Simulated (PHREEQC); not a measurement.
Make-up at 25 °C: 1.9 mmol/kgw Ba(OH)2, 0.12 mmol/kgw Sr(OH)2, 11 mmol/kgw ZnCl2, 0.2 mmol/kgw H2SO4 and 8.2 mmol/kgw HBr. Closed to the air; pH follows from the charge balance.

Computed with PHREEQC (ion-association model, phreeqc.dat).

No solid was allowed to form.

**Question.** What pH does the model give?

**Answer.** pH 2.41.

**Question.** In which forms is Ba present?

**Answer.** Ba+2 99 %, BaSO4 1.1 % of the Ba.

Saturation is exceeded, for instance for Barite; the values hold only as long as no solid forms.
